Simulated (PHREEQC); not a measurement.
PHREEQC input (Pitzer model, pitzer.dat):

```
SOLUTION 1
  temp 30
  units mol/kgw
  pH 7 charge
  Na 4
  Cl 0.76
  Ca 0.38
END
```

Output:

```
Initial solution 1.

-----------------------------Solution composition------------------------------

	Elements           Molality       Moles

	Ca                3.800e-01   3.800e-01
	Cl                7.600e-01   7.600e-01
	Na                4.000e+00   4.000e+00

----------------------------Description of solution----------------------------

                                       pH  =  14.319      Charge balance
                                       pe  =   4.000
    Specific Conductance (µS/cm,  30°C)  = 421807
                        Density (g/cm³)  =   1.16236
                               Volume (L)  =   1.03425
                        Activity of water  =   0.835
                 Ionic strength (mol/kgw)  =   5.140e+00
                       Mass of water (kg)  =   1.000e+00
                 Total alkalinity (eq/kg)  =   4.000e+00
                       Temperature (°C)  =  30.00
                  Electrical balance (eq)  =  -7.517e-10
 Percent error, 100*(Cat-|An|)/(Cat+|An|)  =  -0.00
                               Iterations  =  20
                         Gamma iterations  =   6
                      Osmotic coefficient  =   1.09158
                         Density of water  =   0.99564
                                  Total H  = 1.150124e+02
                                  Total O  = 5.950622e+01

----------------------------Distribution of species----------------------------

                                                    MacInnes  MacInnes
                                MacInnes       Log       Log       Log    mole V
   Species          Molality    Activity  Molality  Activity     Gamma  cm³/mol

   OH-             4.000e+00   2.554e+00     0.602     0.407    -0.195      3.86
   H+              8.084e-15   4.802e-15   -14.092   -14.319    -0.226      0.00
   H2O             5.551e+01   8.355e-01     1.744    -0.078     0.000     18.09
Ca            3.800e-01
   Ca+2            3.800e-01   1.596e-03    -0.420    -2.797    -2.377    -14.38
Cl            7.600e-01
   Cl-             7.600e-01   4.572e-01    -0.119    -0.340    -0.221     20.08
Na            4.000e+00
   Na+             4.000e+00   4.028e+00     0.602     0.605     0.003      1.16

------------------------------Saturation indices-------------------------------

  Phase               SI** log IAP   log K(303 K,   1 atm)

  H2O(g)           -1.45     -0.08    1.38  H2O
  Halite           -1.33      0.27    1.59  NaCl
  Portlandite       3.21     -1.98   -5.19  Ca(OH)2

**For a gas, SI = log10(fugacity). Fugacity = pressure * phi / 1 atm.
  For ideal gases, phi = 1.
```

This is a speciation only: nothing precipitates in the calculation. Examples of supersaturated solids here: Portlandite. Others may be too. In brines, pH and single-ion activities rest on the MacInnes convention. Rows of some solids may be left out of the saturation table. The pe isn't typed and stays at its default of 4, so the indices of metals, sulfur and redox gases mean little.
